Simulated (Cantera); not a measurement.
What does this Cantera script print?

```python
import numpy as np
import cantera as ct

gas_names = """
    C CCL CCL2 CCL3 CCL4 CH CHCL CHCL3 CH2 CH2CL2 CH3 CH3CL CH4 C2 C2CL2 C2CL4 C2CL6 C2H C2HCL
    C2H2,acetylene C2H2,vinylidene C2H3,vinyl C2H4 C2H5 C2H6 C3 C3H3,propargyl C3H4,allene C3H4,propyne
    C3H4,cyclo- C3H5,allyl C3H6,propylene C3H6,cyclo- C3H7,n-propyl C3H7,i-propyl C3H8 C4 C4H2
    C4H4,1,3-cyclo- C4H6,butadiene C4H6,2-butyne C4H6,cyclo- C4H8,1-butene C4H8,cis2-buten
    C4H8,tr2-butene C4H8,isobutene C4H8,cyclo- C4H9,n-butyl C4H9,i-butyl C4H9,s-butyl C4H9,t-butyl
    C4H10,isobutane C4H10,n-butane C5 C5H6,1,3cyclo- C5H8,cyclo- C5H10,1-pentene C5H10,cyclo-
    C5H11,pentyl C5H11,t-pentyl C5H12,n-pentane C5H12,i-pentane CH3C(CH3)2CH3 C6H2 C6H5,phenyl C6H6
    C6H10,cyclo- C6H12,1-hexene C6H12,cyclo- C6H13,n-hexyl C7H7,benzyl C7H8 C7H14,1-heptene
    C7H15,n-heptyl C7H16,n-heptane C8H8,styrene C8H10,ethylbenz C8H16,1-octene C8H17,n-octyl
    C8H18,isooctane C8H18,n-octane C9H19,n-nonyl C10H8,naphthale C10H21,n-decyl C12H9,o-bipheny
    C12H10,bipheny CL CL2 H HCL H2 Si SiC SiC2 SiC4H12 SiCL SiCL2 SiCL3 SiCL4 SiH SiHCL3 SiH2 SiH2CL2
    SiH3 SiH3CL SiH4 Si2 Si2C Si3
""".split()
cond_names = """
    C(gr) C6H6(L) C7H8(L) C8H18(L),n-octa Si(cr) Si(L) SiC(b)
""".split()


def load(file, names, dense=False):
    # The tables refer to 1 bar. Condensed volumes are neglected.
    table = {s.name: s for s in ct.Species.list_from_file(file)}
    out = []
    for n in names:
        d = dict(table[n].input_data)
        d["thermo"] = dict(d["thermo"], **{"reference-pressure": 1e5})
        if dense:
            d["equation-of-state"] = {"model": "constant-volume", "density": "1e6 g/cm^3"}
        out.append(ct.Species.from_dict(d))
    return out


gas = ct.Solution(thermo="ideal-gas", species=load("nasa_gas.yaml", gas_names))
cond = {s.name: ct.Solution(thermo="fixed-stoichiometry", species=[s], name=s.name)
        for s in load("nasa_condensed.yaml", cond_names, dense=True)}
atoms = {
    'SiCl4': {'Si': 1, 'CL': 4},
    'C2H4': {'C': 2, 'H': 4},
    'H2': {'H': 2},
}
top_T = {'C(gr)': 4500, 'SiC(b)': 3050}  # K; cautious upper limits of use, not melting points


def equilibrate(T, P, feed):
    n = {}
    for name, mol in feed.items():
        for a, k in atoms[name].items():
            n[a] = n.get(a, 0.0) + k * mol
    gas.TPX = T, P, n
    mass = sum(n.values()) * gas.mean_molecular_weight
    gas.equilibrate("TP")
    valid = [c for c in cond.values() if c.min_temp <= T <= top_T.get(c.name, c.max_temp)]
    mix = ct.Mixture([(gas, mass / gas.mean_molecular_weight)] + [(c, 0.0) for c in valid])
    mix.T, mix.P = T, P
    mix.equilibrate("TP", solver="vcs", rtol=1e-11, max_steps=5000)
    return mix


results = []
feed = {'SiCl4': 1, 'C2H4': 0.006, 'H2': 46}  # mol
P = 1000  # Pa
for T in [1398, 1473, 1548, 1623, 1698, 1773, 1848, 1923, 1998, 2073, 2148, 2223]:
    mix = equilibrate(T, P, feed)
    results.append((T, P, feed, dict(zip(mix.species_names, mix.species_moles))))

top = {s: max(r[3][s] / sum(r[3][g] for g in gas_names) for r in results) for s in gas_names}
cols = sorted((s for s in top if top[s] > 0.001), key=lambda s: -top[s])[:6]
seen = [c for c in cond_names if any(r[3].get(c, 0) > 1e-12 for r in results)]
print("log10 of partial pressures in bar; condensed amounts in mol")
print(f"{'T/K':>10s}" + "".join(f"{s[:9]:>10s}" for s in cols + seen))
for T, P, feed, n in results:
    ng = sum(n[g] for g in gas_names)
    print(f"{T:10.4g}" + "".join(f"{np.log10(max(n[s] / ng * P / 1e5, 1e-99)):10.3f}" for s in cols)
          + "".join(f"{n.get(c, 0):10.4g}" for c in seen))
```

It prints:

```
log10 of partial pressures in bar; condensed amounts in mol
       T/K        H2       HCL         H        Si     SiCL2        CL    Si(cr)     Si(L)    SiC(b)
      1398    -2.032    -3.226    -6.341    -9.108    -3.950    -7.619    0.4275         0   0.01199
      1473    -2.032    -3.229    -5.914    -8.262    -3.929    -7.202    0.4103         0   0.01199
      1548    -2.032    -3.234    -5.528    -7.498    -3.913    -6.827    0.3934         0   0.01199
      1623    -2.032    -3.238    -5.176    -6.806    -3.900    -6.486    0.3769         0   0.01199
      1698    -2.032    -3.241    -4.856    -6.183    -3.894    -6.174         0    0.3645   0.01197
      1773    -2.033    -3.231    -4.563    -5.672    -3.921    -5.874         0    0.3899   0.01189
      1848    -2.035    -3.223    -4.293    -5.203    -3.948    -5.600         0    0.3956   0.01156
      1923    -2.038    -3.217    -4.045    -4.770    -3.977    -5.348         0    0.3595   0.01031
      1998    -2.042    -3.215    -3.816    -4.371    -4.008    -5.117         0    0.2336  0.006115
      2073    -2.049    -3.210    -3.605    -4.040    -4.066    -4.897         0         0         0
      2148    -2.059    -3.181    -3.410    -3.922    -4.258    -4.667         0         0         0
      2223    -2.071    -3.165    -3.229    -3.846    -4.493    -4.462         0         0         0
```

Method: chemical equilibrium by Gibbs-energy minimisation in Cantera with the NASA 1993 tables (ideal gas, pure condensed phases). Mutual solubility and eutectic melting of coexisting phases are not modelled. The tables' values for SiCl, SiCl3 are old estimates; treat these amounts as uncertain. Gases not in the tables: Si2H6 and higher silanes.
